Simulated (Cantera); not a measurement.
# Equilibrium for titanium nitride, carbide and oxide coatings: Ti + N2 + NH3

A closed system holds: 1 mol Ti, 9 mol N2, 48 mol NH3, equilibrated at 58.0 Pa.

Cantera equilibrium calculation (NASA polynomials, part measured and part estimated; ideal gas, pure solids and liquids). Candidate condensed phases: Ti, TiN; 10 gas species. TiN: taken at fixed stoichiometry. Kinetics and transport are ignored.

```
T (°C)  log p H2  log p N2  log p H  log p Ti  log p N  log p NH3  log p NH  n TiN(s)
------  --------  --------  -------  --------  -------  ---------  --------  --------
1025       -3.40     -3.74    -7.67      <-15     <-15     -10.87      <-15      1.00
1100       -3.40     -3.74    -7.18      <-15     <-15     -11.00      <-15      1.00
1175       -3.40     -3.74    -6.73    -14.91     <-15     -11.11      <-15      1.00
1250       -3.40     -3.74    -6.34    -13.50   -14.84     -11.21    -14.77      1.00
1325       -3.40     -3.74    -5.97    -12.22   -14.07     -11.30    -14.20      1.00
1400       -3.40     -3.74    -5.64    -11.06   -13.36     -11.38    -13.68     1.000
1475       -3.40     -3.75    -5.34    -10.00   -12.72     -11.46    -13.20     1.000
1550       -3.41     -3.75    -5.07     -9.02   -12.13     -11.54    -12.76     1.000
1625       -3.41     -3.75    -4.81     -8.13   -11.59     -11.61    -12.36     0.999
1700       -3.42     -3.75    -4.58     -7.30   -11.09     -11.69    -12.00     0.991
1775       -3.44     -3.76    -4.37     -6.53   -10.63     -11.77    -11.66     0.945
1850       -3.47     -3.77    -4.18     -5.82   -10.20     -11.86    -11.36     0.710
```
log p: log10 of the partial pressure in bar; n: condensed amount in mol.

From 1025 °C to 1850 °C the condensed part is TiN(s).
